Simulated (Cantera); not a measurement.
Standard-state values (1 bar) from the NASA 1993 polynomials, evaluated with Cantera. Values are per mole of reaction as written; species without (g) are pure solids or liquids, kept so even where they would boil at 1 bar.

**Question.** Between 600 and 1000 K, where is each reaction favourable under standard conditions?
- Fe₂(SO₄)₃ + 5 S = 4 SO₃(g) + 2 FeS₂

**Answer.** 
- Fe₂(SO₄)₃ + 5 S = 4 SO₃(g) + 2 FeS₂: ΔG° is 274 kJ at 600 K and 60 kJ at 1000 K; it stays positive (K < 1). ΔH° is 570 kJ and ΔS° 510 J/K at 1000 K.
